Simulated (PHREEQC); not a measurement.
Model water analysis in mmol/kgw, 25 °C, pH 6.35, pe 10.3:

| constituent | mmol/kgw |
|---|---|
| Na | 134 |
| K | 34.3 |
| Ca | 25.3 |
| Mg | 19.4 |
| Cl | 180 |
| S(6) | 32 |
| Alkalinity (meq/kgw) | 5.07 |
| O(0) (counted as O atoms) | 0.52 |
| Sr | 5.74 |

Valence states are taken as typed.

Equilibrium calculation in PHREEQC: ion-association model, phreeqc.dat.

This is a speciation only: nothing precipitates in the calculation.

Task: Order these Sr species by the share of Sr that they hold, largest first: Sr+2, SrHCO3+, SrSO4.

Result: Sr+2 (79 %), SrSO4 (19 %), SrHCO3+ (1.5 %)

Task: Order these Ca species by the share of Ca that they hold, largest first: Ca+2, CaHCO3+, CaSO4.

Result: Ca+2 (81 %), CaSO4 (18 %), CaHCO3+ (1.3 %)

The pH is 6.35 and the ionic strength 0.291 mol/kgw. Examples of supersaturated solids here: Celestite. Others may be too.
